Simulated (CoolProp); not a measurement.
The fluid at 298.15 K and 1.03 MPa is throttled through a valve to 0.292 MPa with no heat exchange. The same conditions are run with several fluids, on thermodynamics alone (safety and materials aside).

Model: reference Helmholtz-energy equation of state of each fluid (R152A: Outcalt 1996; isobutene: Lemmon 2005; m-xylene: Zhou 2012; hexamethyldisiloxane (MM): Thol 2016; 1-butene: Lemmon 2005), in CoolProp.

```
fluid                      temperature change (K)                       final phase  final density (kg/m³)
-------------------------  ----------------------  --------------------------------  ---------------------
R152A                                         ___                               ___                   67.5
isobutene                                     ___  two-phase, vapour fraction 0.011                    318
m-xylene                                      ___                            liquid                    860
hexamethyldisiloxane (MM)                     ___                            liquid                    760
1-butene                                     -0.6                               ___                    ___
```

Question: Complete the blanks.

Answer: 
- R152A, temperature change (K): -22.2
- R152A, final phase: two-phase, vapour fraction 0.128
- isobutene, temperature change (K): -1.4
- m-xylene, temperature change (K): +0.4
- hexamethyldisiloxane (MM), temperature change (K): +0.3
- 1-butene, final phase: two-phase, vapour fraction 0.005
- 1-butene, final density (kg/m³): 421
